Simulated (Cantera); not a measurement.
Cantera run:

```python
import numpy as np
import cantera as ct

gas_names = """
    CL CLO CL2 H HCL HOCL HO2 H2 H2O H2O2 Mg MgCL MgCL2 MgH MgO MgOH MgO2H2 Mg2 O OH O2 O3
""".split()
cond_names = """
    H2O(s) H2O(L) Mg(cr) Mg(L) MgCL2(s) MgCL2(L) MgO(s) MgO(L) MgO2H2(s)
""".split()


# ... load() reads the species with a 1 bar reference pressure and builds the phases ...
atoms = {
    'MgO': {'Mg': 1, 'O': 1},
    'HCl': {'H': 1, 'CL': 1},
}
top_T = {}  # K; cautious upper limits of use, not melting points


# ... equilibrate(T, P, feed) seeds the gas with the atoms and calls Mixture.equilibrate('TP', solver="vcs", rtol=1e-11, max_steps=5000) ...
results = []
P = 1333.22  # Pa
for T in [850, 950, 1050, 1150, 1250, 1350, 1450, 1550, 1650, 1750]:
    for m in [5.7, 9.7, 14, 18, 22, 26, 30, 34, 37, 41]:
        feed = {'MgO': 1, 'HCl': m}  # mol
        mix = equilibrate(T, P, feed)
        results.append((T, P, feed, dict(zip(mix.species_names, mix.species_moles))))

for T, P, feed, n in results:
    print(f"{T:7g} {feed['HCl']:10.4g}  " + (" + ".join(c for c in cond_names if n.get(c, 0) > 1e-12) or "gas only"))
```

Output:

```
    850        5.7  MgCL2(s) + MgO(s)
    850        9.7  MgCL2(s) + MgO(s)
    850         14  MgCL2(s) + MgO(s)
    850         18  MgCL2(s) + MgO(s)
    850         22  MgCL2(s) + MgO(s)
    850         26  MgCL2(s) + MgO(s)
    850         30  MgCL2(s) + MgO(s)
    850         34  MgCL2(s) + MgO(s)
    850         37  MgCL2(s) + MgO(s)
    850         41  MgCL2(s) + MgO(s)
    950        5.7  MgO(s)
    950        9.7  MgO(s)
    950         14  MgO(s)
    950         18  MgO(s)
    950         22  MgO(s)
    950         26  MgO(s)
    950         30  MgO(s)
    950         34  MgO(s)
    950         37  MgO(s)
    950         41  MgO(s)
   1050        5.7  MgO(s)
   1050        9.7  MgO(s)
   1050         14  MgO(s)
   1050         18  MgO(s)
   1050         22  MgO(s)
   1050         26  MgO(s)
   1050         30  MgO(s)
   1050         34  MgO(s)
   1050         37  MgO(s)
   1050         41  MgO(s)
   1150        5.7  MgO(s)
   1150        9.7  MgO(s)
   1150         14  MgO(s)
   1150         18  MgO(s)
   1150         22  MgO(s)
   1150         26  MgO(s)
   1150         30  MgO(s)
   1150         34  MgO(s)
   1150         37  MgO(s)
   1150         41  MgO(s)
   1250        5.7  MgO(s)
   1250        9.7  MgO(s)
   1250         14  MgO(s)
   1250         18  MgO(s)
   1250         22  MgO(s)
   1250         26  MgO(s)
   1250         30  MgO(s)
   1250         34  MgO(s)
   1250         37  MgO(s)
   1250         41  MgO(s)
   1350        5.7  MgO(s)
   1350        9.7  MgO(s)
   1350         14  MgO(s)
   1350         18  MgO(s)
   1350         22  MgO(s)
   1350         26  MgO(s)
   1350         30  gas only
   1350         34  gas only
   1350         37  gas only
   1350         41  gas only
   1450        5.7  MgO(s)
   1450        9.7  MgO(s)
   1450         14  MgO(s)
   1450         18  MgO(s)
   1450         22  gas only
   1450         26  gas only
   1450         30  gas only
   1450         34  gas only
   1450         37  gas only
   1450         41  gas only
   1550        5.7  MgO(s)
   1550        9.7  MgO(s)
   1550         14  gas only
   1550         18  gas only
   1550         22  gas only
   1550         26  gas only
   1550         30  gas only
   1550         34  gas only
   1550         37  gas only
   1550         41  gas only
   1650        5.7  MgO(s)
   1650        9.7  MgO(s)
   1650         14  gas only
   1650         18  gas only
   1650         22  gas only
   1650         26  gas only
   1650         30  gas only
   1650         34  gas only
   1650         37  gas only
   1650         41  gas only
   1750        5.7  MgO(s)
   1750        9.7  gas only
   1750         14  gas only
   1750         18  gas only
   1750         22  gas only
   1750         26  gas only
   1750         30  gas only
   1750         34  gas only
   1750         37  gas only
   1750         41  gas only
```

Equilibrium computed with Cantera from the NASA thermochemical tables; the gas is ideal and each condensed phase is pure. Condensed phases not in the tables: MgOHCl.
